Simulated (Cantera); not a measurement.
A Cantera script and its output.

```python
import numpy as np
import cantera as ct

gas = ct.Solution("gri30.yaml")
gas.TPX = 1173, 100000, {'C2H4': 0.022, 'O2': 0.009, 'N2': 1}
inlet = ct.Reservoir(gas, clone=True)

reactor = ct.IdealGasConstPressureReactor(gas, energy="off", clone=False)
exhaust = ct.Reservoir(gas, clone=True)
tau = [0.86, 0.22, 0.059, 0.015, 0.004, 0.001, 0.00027][0]
for a, b in ((inlet, reactor), (reactor, exhaust)):
    ct.MassFlowController(a, b, mdot=lambda t: reactor.mass / tau)
net = ct.ReactorNet([reactor])
show = ['C2H4', 'O2', 'C2H', 'C2H6', 'NO', 'CH3', 'CO2']

rows = []
print(f"{'tau/s':>10s}{'T/K':>9s}" + "".join(f"{s:>11s}" for s in show))
for tau in [0.86, 0.22, 0.059, 0.015, 0.004, 0.001, 0.00027]:
    net.initial_time = 0.0
    net.advance(30 * tau)
    before = gas.X
    net.advance(40 * tau)
    drift = np.max(np.abs(gas.X - before) / (gas.X + 1e-9))
    rows.append([gas.T, *gas[show].X, drift])
    print(f"{tau:10.3e}{gas.T:9.1f}" + "".join(f"{x:11.3e}" for x in gas[show].X))
```

Output:

```
     tau/s      T/K       C2H4         O2        C2H       C2H6         NO        CH3        CO2
 8.600e-01   1173.0  5.579e-03  3.085e-04  9.630e-11  8.221e-05  1.514e-10  6.844e-06  3.935e-04
 2.200e-01   1173.0  7.683e-03  5.766e-04  1.897e-10  1.416e-04  3.040e-10  1.266e-05  3.750e-04
 5.900e-02   1173.0  1.023e-02  1.067e-03  3.691e-10  2.262e-04  5.830e-10  2.246e-05  3.487e-04
 1.500e-02   1173.0  1.287e-02  2.014e-03  7.129e-10  3.108e-04  1.042e-09  3.890e-05  2.835e-04
 4.000e-03   1173.0  1.514e-02  3.425e-03  1.228e-09  3.251e-04  1.519e-09  6.095e-05  1.930e-04
 1.000e-03   1173.0  1.735e-02  5.271e-03  1.697e-09  2.486e-04  1.627e-09  8.682e-05  1.013e-04
 2.700e-04   1173.0  1.935e-02  7.090e-03  1.254e-09  1.269e-04  9.072e-10  1.005e-04  3.535e-05
```

Model: GRI-Mech 3.0 (53 species, 325 reactions), integrated in Cantera. GRI-Mech 3.0 was tuned for natural gas; its chemistry of ethylene as a main component is partial and can be far from experiment. GRI-Mech 3.0 stops at C3 and has no aromatics, soot or wall deposition, so with more carbon than oxygen in the feed, carbon stays in small species such as C2H2 where larger ones or solid carbon would form.
